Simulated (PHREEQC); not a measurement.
PHREEQC input (ion-association model, phreeqc.dat):

```
SOLUTION 1
  temp 25
  units mol/kgw
  pH 7 charge
  Na 0.056
  S(6) 0.0013
END
```

Output (species under 1e-12 mol/kgw left out):

```
Initial solution 1.

-----------------------------Solution composition------------------------------

	Elements           Molality       Moles

	Na                5.600e-02   5.600e-02
	S(6)              1.300e-03   1.300e-03

----------------------------Description of solution----------------------------

                                       pH  =  12.628      Charge balance
                                       pe  =   4.000
    Specific Conductance (µS/cm,  25°C)  = 11683
                        Density (g/cm³)  =   0.99961
                               Volume (L)  =   1.00271
                        Activity of water  =   0.998
                 Ionic strength (mol/kgw)  =   5.701e-02
                       Mass of water (kg)  =   1.000e+00
                 Total alkalinity (eq/kg)  =   5.340e-02
                       Temperature (°C)  =  25.00
                  Electrical balance (eq)  =  -6.418e-17
 Percent error, 100*(Cat-|An|)/(Cat+|An|)  =  -0.00
                               Iterations  =   8
                                  Total H  = 1.110658e+02
                                  Total O  = 5.556482e+01

----------------------------Distribution of species----------------------------

                                               Log       Log       Log    mole V
   Species          Molality    Activity  Molality  Activity     Gamma  cm³/mol

   OH-             5.340e-02   4.285e-02    -1.272    -1.368    -0.096     -3.85
   H2O             5.551e+01   9.981e-01     1.744    -0.001     0.000     18.07
Na            5.600e-02
   Na+             5.586e-02   4.566e-02    -1.253    -1.341    -0.088     -1.19
   NaSO4-          1.433e-04   1.176e-04    -3.844    -3.929    -0.086     15.59
S(6)          1.300e-03
   SO4-2           1.157e-03   5.141e-04    -2.937    -3.289    -0.352     15.29
   NaSO4-          1.433e-04   1.176e-04    -3.844    -3.929    -0.086     15.59

------------------------------Saturation indices-------------------------------

  Phase               SI** log IAP   log K(298 K,   1 atm)

  H2(g)           -33.30    -36.41   -3.10  H2
  H2O(g)           -1.50     -0.00    1.50  H2O
  O2(g)           -16.68    -19.57   -2.89  O2

**For a gas, SI = log10(fugacity). Fugacity = pressure * phi / 1 atm.
  For ideal gases, phi = 1.
```

This is a speciation only: nothing precipitates in the calculation. Complexes and solids missing from the database can't appear. Rows of some solids may be left out of the saturation table. The pe isn't typed and stays at its default of 4, so the indices of metals, sulfur and redox gases mean little.
